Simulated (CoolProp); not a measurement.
The fluid at 319.69 K and 0.836 MPa expands adiabatically to 0.0682 MPa with isentropic efficiency 0.85. The same conditions are run with several fluids, on thermodynamics alone (safety and materials aside).

Model: reference Helmholtz-energy equation of state of each fluid (CF3OCH3 (HFE-143m): Akasaka 2012; R115: Lemmon 2016; oxygen: Schmidt 1985; CHF3 (R23): Penoncello 2003), in CoolProp.

```tsv
fluid	work (kJ/kg)	final temperature (K)	final density (kg/m³)
CF3OCH3 (HFE-143m)	(withheld)	252.6	3.35
R115	(withheld)	266.0	4.85
oxygen	126	180.5	1.46
CHF3 (R23)	63.2	220.1	(withheld)
```

Question: What belongs in the gaps?

Answer: 
- CF3OCH3 (HFE-143m), work (kJ/kg): 45.0
- R115, work (kJ/kg): 30.9
- CHF3 (R23), final density (kg/m³): 2.65

Above 300 K oxygen's equation is extrapolated.
